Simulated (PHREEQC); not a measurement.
PHREEQC input (ion-association model, phreeqc.dat):

```
SOLUTION 1
  temp 25
  units mmol/kgw
  pH 7 charge
  Cl 0.88
  Mg 0.44
  S(6) 1.3
  Na 2.6
END
USE solution 1
INCREMENTAL_REACTIONS true
KINETICS 1
  Pyrite
    -m0 0.057
    -parms 0.9 0.67 0.5 -0.11
  -steps 2000 1170 1850 2940 4640 7400 11700 18500 29400 46400 74000 117000 185000 294000 464000 740000
  -cvode true
EQUILIBRIUM_PHASES 1
  O2(g) -0.68 10
SELECTED_OUTPUT 1
  -reset false
  -pH true
  -pe true
  -ionic_strength true
  -water true
  -kinetic_reactants Pyrite
  -totals Cl Fe Mg Na S Fe(2) Fe(3) S(-2) S(6)
  -molalities H+ Mg+2 Na+ Fe+2 Cl- SO4-2 OH- O2 HSO4- S-2
    HS- H2S MgOH+ MgSO4 NaOH NaSO4- FeOH+ Fe(OH)3- FeCl+ FeSO4
    FeHSO4+ Fe(HS)2 Fe(HS)3- Fe+3 FeOH+2 Fe(OH)2+ Fe(OH)3 Fe(OH)4- Fe(OH)2 Fe2(OH)2+4
    Fe3(OH)4+5 FeCl+2 FeCl2+ FeCl3 FeSO4+ FeHSO4+2 Fe(SO4)2-
  -saturation_indices Pyrite Goethite Halite
PRINT
  -reset false
END
```

Selected output (columns that matter, 10 of 16 rows; time (s) added in front):

```
time (s)	pH	mu	Cl	Fe	S	m_H+	m_Mg+2	m_Na+	m_Cl-	si_Pyrite	si_Goethite	si_Halite	k_Pyrite	dk_Pyrite
2000	5.9078	0.0049565	0.00088	4.6459e-07	0.0013009	1.324e-06	0.00037939	0.0025882	0.00088	-235.14	6.171	-7.278	0.057	-4.6459e-07
5020	5.5558	0.0049596	0.00088	1.069e-06	0.0013021	2.9779e-06	0.00037935	0.0025882	0.00088	-233.71	6.2002	-7.278	0.056999	-3.6402e-07
7960	5.3776	0.0049626	0.00088	1.6227e-06	0.0013032	4.4886e-06	0.00037932	0.0025882	0.00088	-232.99	6.207	-7.278	0.056998	-5.5369e-07
20000	5.021	0.0049738	0.00088	3.7352e-06	0.0013075	1.0204e-05	0.0003792	0.0025881	0.00088	-231.55	6.2105	-7.2781	0.056996	-1.2763e-06
50200	4.6673	0.0049998	0.00088	8.5865e-06	0.0013172	2.3042e-05	0.00037893	0.0025881	0.00088	-230.14	6.2019	-7.2782	0.056991	-2.9205e-06
79600	4.4925	0.0050239	0.00088	1.3029e-05	0.0013261	3.4466e-05	0.00037868	0.002588	0.00088	-229.45	6.1918	-7.2784	0.056987	-4.4424e-06
200000	4.1519	0.0051172	0.00088	3e-05	0.00136	7.5541e-05	0.00037774	0.0025878	0.00088	-228.11	6.1536	-7.279	0.05697	-1.0255e-05
502000	3.8308	0.0053326	0.00088	6.9107e-05	0.0014382	0.00015841	0.00037573	0.0025872	0.00087999	-226.86	6.0784	-7.2803	0.056931	-2.3573e-05
796000	3.6795	0.0055255	0.00088	0.00010511	0.0015102	0.00022468	0.00037403	0.0025868	0.00087997	-226.28	6.0209	-7.2815	0.056895	-3.6005e-05
2e+06	3.3969	0.0062086	0.00088001	0.00024391	0.0017878	0.00043223	0.00036849	0.0025852	0.00087985	-225.22	5.8536	-7.2856	0.056756	-8.4093e-05
```

Along this series the solution becomes supersaturated in solids that the run did not let form, among them Goethite.
